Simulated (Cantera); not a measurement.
A Cantera script and what it prints.

```python
import numpy as np
import cantera as ct

gas_names = """
    TiCL3 HCL TiCL4 C3H8 CH2CL2 H2 CH4
""".split()
cond_names = """
    C(gr) TiCL2(s) TiCL4(L)
""".split()


# ... load() reads the species with a 1 bar reference pressure and builds the phases ...
species = {s.name: s for s in load("nasa_gas.yaml", gas_names) + load("nasa_condensed.yaml", cond_names)}
# Each term lists the table entries of one substance; the one whose range holds T is used.
reactions = {
    '8 TiCl3(g) + 3 C + 8 HCl(g) = 8 TiCl4(g) + C3H8(g)':
        [(-8, ['TiCL3']), (-3, ['C(gr)']), (-8, ['HCL']), (8, ['TiCL4']), (1, ['C3H8'])],
    'CH2Cl2(g) + TiCl2 + H2(g) = TiCl4 + CH4(g)':
        [(-1, ['CH2CL2']), (-1, ['TiCL2(s)']), (-1, ['H2']), (1, ['TiCL4(L)']), (1, ['CH4'])],
}


def pick(names, T):
    return next(species[n] for n in names if species[n].thermo.min_temp <= T <= species[n].thermo.max_temp)


results = []
for label, terms in reactions.items():
    print(label)
    print("     T/K   dH/kJ  dS/(J/K)   dG/kJ   log10 K")
    for T in [300, 400, 425, 450, 475, 500, 525, 550]:
        used = [(nu, pick(names, T)) for nu, names in terms]
        dH = sum(nu * s.thermo.h(T) for nu, s in used) / 1e6
        dS = sum(nu * s.thermo.s(T) for nu, s in used) / 1e3
        dG = dH - T * dS / 1e3
        logK = -dG * 1e6 / (ct.gas_constant * T * np.log(10))
        results.append((label, T, dH, dS, dG, logK, [s.name for _, s in used]))
        print(f"{T:8g} {dH:8.1f} {dS:8.1f} {dG:8.1f} {logK:8.2f}")
```

It prints:

```
8 TiCl3(g) + 3 C + 8 HCl(g) = 8 TiCl4(g) + C3H8(g)
     T/K   dH/kJ  dS/(J/K)   dG/kJ   log10 K
     300  -1157.0   -937.8   -875.6   152.46
     400  -1157.1   -938.2   -781.8   102.10
     425  -1157.2   -938.3   -758.4    93.21
     450  -1157.1   -938.2   -734.9    85.31
     475  -1157.1   -938.1   -711.5    78.24
     500  -1157.0   -938.0   -688.0    71.88
     525  -1156.9   -937.7   -664.6    66.12
     550  -1156.7   -937.4   -641.1    60.89
CH2Cl2(g) + TiCl2 + H2(g) = TiCl4 + CH4(g)
     T/K   dH/kJ  dS/(J/K)   dG/kJ   log10 K
     300   -267.8    -49.5   -253.0    44.05
     400   -265.1    -41.5   -248.5    32.45
     425   -264.5    -40.1   -247.5    30.41
     450   -263.9    -38.8   -246.5    28.61
     475   -263.4    -37.6   -245.5    27.00
     500   -262.8    -36.5   -244.6    25.55
     525   -262.3    -35.4   -243.7    24.25
     550   -261.8    -34.5   -242.8    23.06
```

Cantera with NASA thermochemical tables; ideal gases at 1 bar, condensed phases pure. Condensed species are held in their standard states even where they would react or evaporate.
